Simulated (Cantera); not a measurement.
Standard-state values (1 bar) from the NASA 1993 polynomials, evaluated with Cantera. Values are per mole of reaction as written; species without (g) are pure solids or liquids, kept so even where they would boil at 1 bar. ZrN: taken at fixed stoichiometry.

Between 873 and 1173 K, where is each reaction favourable under standard conditions?
- NO2(g) + 2 Zr = ZrN + ZrO2(g)


- NO2(g) + 2 Zr = ZrN + ZrO2(g): ΔG° is -681 kJ at 873 K and -679 kJ at 1173 K; it stays negative (K > 1). ΔH° is -695 kJ and ΔS° -13 J/K at 1173 K.
